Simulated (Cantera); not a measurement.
What does this Cantera script print?

```python
import numpy as np
import cantera as ct

gas_names = """
    C CF CF2 CF3 CF4 CH CHF3 CH2 CH2F2 CH3 CH3F CH4 C2 C2F2 C2F4 C2H C2HF C2H2,acetylene C2H2,vinylidene
    C2H3,vinyl C2H4 C2H5 C2H6 C3 C3H3,propargyl C3H4,allene C3H4,propyne C3H4,cyclo- C3H5,allyl
    C3H6,propylene C3H6,cyclo- C3H7,n-propyl C3H7,i-propyl C3H8 C4 C4H2 C4H4,1,3-cyclo- C4H6,butadiene
    C4H6,2-butyne C4H6,cyclo- C4H8,1-butene C4H8,cis2-buten C4H8,tr2-butene C4H8,isobutene C4H8,cyclo-
    C4H9,n-butyl C4H9,i-butyl C4H9,s-butyl C4H9,t-butyl C4H10,isobutane C4H10,n-butane C5 C5H6,1,3cyclo-
    C5H8,cyclo- C5H10,1-pentene C5H10,cyclo- C5H11,pentyl C5H11,t-pentyl C5H12,n-pentane C5H12,i-pentane
    CH3C(CH3)2CH3 C6H2 C6H5,phenyl C6H6 C6H10,cyclo- C6H12,1-hexene C6H12,cyclo- C6H13,n-hexyl
    C7H7,benzyl C7H8 C7H14,1-heptene C7H15,n-heptyl C7H16,n-heptane C8H8,styrene C8H10,ethylbenz
    C8H16,1-octene C8H17,n-octyl C8H18,isooctane C8H18,n-octane C9H19,n-nonyl C10H8,naphthale
    C10H21,n-decyl C12H9,o-bipheny C12H10,bipheny F F2 H HF H2 H2F2 H3F3 H4F4 H5F5 H6F6 H7F7
""".split()
cond_names = """
    C(gr) C6H6(L) C7H8(L) C8H18(L),n-octa
""".split()


def load(file, names, dense=False):
    # The tables refer to 1 bar. Condensed volumes are neglected.
    table = {s.name: s for s in ct.Species.list_from_file(file)}
    out = []
    for n in names:
        d = dict(table[n].input_data)
        d["thermo"] = dict(d["thermo"], **{"reference-pressure": 1e5})
        if dense:
            d["equation-of-state"] = {"model": "constant-volume", "density": "1e6 g/cm^3"}
        out.append(ct.Species.from_dict(d))
    return out


gas = ct.Solution(thermo="ideal-gas", species=load("nasa_gas.yaml", gas_names))
cond = {s.name: ct.Solution(thermo="fixed-stoichiometry", species=[s], name=s.name)
        for s in load("nasa_condensed.yaml", cond_names, dense=True)}
atoms = {
    'c-C4F8': {'C': 4, 'F': 8},
    'CH4': {'C': 1, 'H': 4},
}
top_T = {'C(gr)': 4500}  # K; cautious upper limits of use, not melting points


def equilibrate(T, P, feed):
    n = {}
    for name, mol in feed.items():
        for a, k in atoms[name].items():
            n[a] = n.get(a, 0.0) + k * mol
    gas.TPX = T, P, n
    mass = sum(n.values()) * gas.mean_molecular_weight
    gas.equilibrate("TP")
    valid = [c for c in cond.values() if c.min_temp <= T <= top_T.get(c.name, c.max_temp)]
    mix = ct.Mixture([(gas, mass / gas.mean_molecular_weight)] + [(c, 0.0) for c in valid])
    mix.T, mix.P = T, P
    mix.equilibrate("TP", solver="gibbs", rtol=1e-10, max_steps=50000)
    return mix


results = []
feed = {'c-C4F8': 1, 'CH4': 0.0082}  # mol
T = 2348.15  # K
P = 133.322  # Pa
mix = equilibrate(T, P, feed)
results.append((T, P, feed, dict(zip(mix.species_names, mix.species_moles))))
x = sorted(zip(gas.X, gas.species_names), reverse=True)
print(f"T = {T:g} K  P = {P:g} Pa  gas = {mix.phase_moles(0):.4g} mol")
print("   x: " + "  ".join(f"{s} {v:.3e}" for v, s in x if v > 1e-06))
print("   condensed (mol): " + ("  ".join(f"{mix.phase(i).name} {mix.phase_moles(i):.4g}"
      for i in range(1, mix.n_phases) if mix.phase_moles(i) > 1e-12) or "none"))
```

Result:

```
T = 2348.15 K  P = 133.322 Pa  gas = 6.318 mol
   x: F 7.261e-01  CF2 2.472e-01  CF 1.439e-02  HF 5.190e-03  CF4 4.949e-03  CF3 2.090e-03  C3 2.997e-05  C 1.351e-05  C2F2 1.311e-05  C2 2.686e-06  H 1.123e-06
   condensed (mol): C(gr) 2.31
```

Cantera equilibrium calculation (NASA polynomials, part measured and part estimated; ideal gas, pure solids and liquids). The feed counts by its element totals alone. Gases not in the tables: C2F6 and larger saturated fluorocarbons.
